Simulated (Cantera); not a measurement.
## Reactions in the system C-Cu-F-H

Cantera with NASA thermochemical tables; ideal gases at 1 bar, condensed phases pure. Values are per mole of reaction as written; species without (g) are pure solids or liquids, kept so even where they would boil at 1 bar.

3 Cu + C₂H₄(g) + 2 CF₃(g) → 3 CuF₂(g) + 2 C₂H₂(g)

| T (K) | ΔH° (kJ) | ΔS° (J/K) | ΔG° (kJ) | log10 K |
|---|---|---|---|---|
| 1648 | 474.8 | 303.6 | -25.6 | 0.81 |
| 1723 | 471.6 | 301.7 | -48.3 | 1.46 |
| 1798 | 468.4 | 299.9 | -70.9 | 2.06 |
| 1873 | 465.3 | 298.2 | -93.3 | 2.60 |
| 1948 | 462.2 | 296.6 | -115.6 | 3.10 |
